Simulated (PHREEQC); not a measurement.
PHREEQC input (ion-association model, wateq4f.dat):

```
SOLUTION 1
  temp 20
  units mol/kgw
  pH 7 charge
  Cl 0.0046
  N(-3) 0.0021
  F 0.00039
  Na 0.00289
END
```

Output (species under 1e-08 mol/kgw left out):

```
Initial solution 1.

-----------------------------Solution composition------------------------------

	Elements           Molality       Moles

	Cl                4.600e-03   4.600e-03
	F                 3.900e-04   3.900e-04
	N(-3)             2.100e-03   2.100e-03
	Na                2.890e-03   2.890e-03

----------------------------Description of solution----------------------------

                                       pH  =   6.151      Charge balance
                                       pe  =   4.000
                        Activity of water  =   1.000
                 Ionic strength (mol/kgw)  =   4.989e-03
                       Mass of water (kg)  =   1.000e+00
                 Total alkalinity (eq/kg)  =   7.125e-19
                       Temperature (°C)  =  20.00
                  Electrical balance (eq)  =   1.047e-18
 Percent error, 100*(Cat-|An|)/(Cat+|An|)  =   0.00
                               Iterations  =   5
                                  Total H  = 1.110208e+02
                                  Total O  = 5.550622e+01

----------------------------Distribution of species----------------------------

                                               Log       Log       Log    mole V
   Species          Molality    Activity  Molality  Activity     Gamma  cm³/mol

   H+              7.566e-07   7.068e-07    -6.121    -6.151    -0.030      0.00
   OH-             1.036e-08   9.604e-09    -7.984    -8.018    -0.033     (0)
   H2O             5.551e+01   9.998e-01     1.744    -0.000     0.000     18.05
Cl            4.600e-03
   Cl-             4.600e-03   4.264e-03    -2.337    -2.370    -0.033     (0)
F             3.900e-04
   F-              3.891e-04   3.606e-04    -3.410    -3.443    -0.033     (0)
   NaF             5.559e-07   5.565e-07    -6.255    -6.254     0.000     (0)
   HF              3.492e-07   3.496e-07    -6.457    -6.456     0.000     (0)
N(-3)         2.100e-03
   NH4+            2.099e-03   1.947e-03    -2.678    -2.711    -0.033     (0)
   NH3             1.096e-06   1.096e-06    -5.960    -5.960     0.000     (0)
Na            2.890e-03
   Na+             2.889e-03   2.682e-03    -2.539    -2.572    -0.032     (0)
   NaF             5.559e-07   5.565e-07    -6.255    -6.254     0.000     (0)

------------------------------Saturation indices-------------------------------

  Phase               SI** log IAP   log K(293 K,   1 atm)

  H2(g)           -20.30    -23.43   -3.13  H2
  H2O(g)           -1.64     -0.00    1.64  H2O
  Halite           -6.51     -4.94    1.57  NaCl
  NH3(g)           -7.83     -5.96    1.87  NH3
  O2(g)           -44.31    -47.16   -2.85  O2

**For a gas, SI = log10(fugacity). Fugacity = pressure * phi / 1 atm.
  For ideal gases, phi = 1.
```

No solid was allowed to form. Rows of some solids may be left out of the saturation table. The pe isn't typed and stays at its default of 4, so the indices of metals, sulfur and redox gases mean little.
